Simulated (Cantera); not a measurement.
An adiabatic, constant-pressure homogeneous reactor starts with C2H4 : O2 : N2 = 1 : 3.03 : 11.4 (molar parts), at 1475 K and 101000 Pa. Integrator tolerance rtol = 1e-08.

Computed with Cantera and GRI-Mech 3.0 (53 species, 325 reactions). GRI-Mech 3.0 was tuned for natural gas; its chemistry of ethylene as a main component is partial and can be far from experiment.

**Question.** What does this change do: initial temperature 1475 to 1725 K?

**Answer.** 
```json
[
 {"quantity": "time of steepest temperature rise", "before": "38.6 µs", "after": "16.0 µs"},
 {"quantity": "temperature at 0.600 s", "before": "2801 K", "after": "2882 K"},
 {"quantity": "equilibrium temperature", "before": "2801 K", "after": "2882 K"},
 {"quantity": "x(C2H4) at 0.600 s", "before": "<1e-12 (gas-phase equilibrium <1e-12)", "after": "<1e-12 (gas-phase equilibrium <1e-12)"},
 {"quantity": "x(O2) at 0.600 s", "before": "0.0255 (gas-phase equilibrium 0.0255)", "after": "0.0279 (gas-phase equilibrium 0.0279)"},
 {"quantity": "x(NO2) at 0.600 s", "before": "2.85e-6 (gas-phase equilibrium 2.85e-6)", "after": "3.24e-6 (gas-phase equilibrium 3.24e-6)"},
 {"quantity": "x(HCN) at 0.600 s", "before": "1.64e-9 (gas-phase equilibrium 1.64e-9)", "after": "2.59e-9 (gas-phase equilibrium 2.59e-9)"},
 {"quantity": "x(CH2O) at 0.600 s", "before": "3.20e-10 (gas-phase equilibrium 3.20e-10)", "after": "4.30e-10 (gas-phase equilibrium 4.30e-10)"},
 {"quantity": "x(CO2) at 0.600 s", "before": "0.0628 (gas-phase equilibrium 0.0628)", "after": "0.0536 (gas-phase equilibrium 0.0536)"},
 {"quantity": "x(CH2CO) at 0.600 s", "before": "<1e-12 (gas-phase equilibrium <1e-12)", "after": "<1e-12 (gas-phase equilibrium <1e-12)"}
]
```
